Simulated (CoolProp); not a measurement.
The fluid at 293.15 K and 0.443 MPa expands adiabatically to 0.0421 MPa with isentropic efficiency 0.85. The same conditions are run with several fluids, on thermodynamics alone (safety and materials aside).

Values from CoolProp's reference Helmholtz-energy equation of state of each fluid (R407C: Lemmon 2003; R507A: Lemmon 2003; R410A: Lemmon 2003; CH2F2 (R32): Tillner-Roth 1997; CHF3 (R23): Penoncello 2003). Blends and air are pseudo-pure fits.

### Question
Rank R407C, R507A, R410A, CH2F2 (R32), CHF3 (R23) by work (kJ/kg), highest first.

### Answer
CH2F2 (R32) (71.8), CHF3 (R23) (55.2), R410A (53.7), R407C (46.1), R507A (41.4)

| fluid | final temperature (K) | final phase | final density (kg/m³) |
|---|---|---|---|
| R407C | 223.3 | gas | 2.00 |
| R507A | 233.6 | gas | 2.18 |
| R410A | 212.8 | gas | 1.77 |
| CH2F2 (R32) | 205.7 | two-phase, vapour fraction 0.970 | 1.35 |
| CHF3 (R23) | 204.3 | gas | 1.76 |
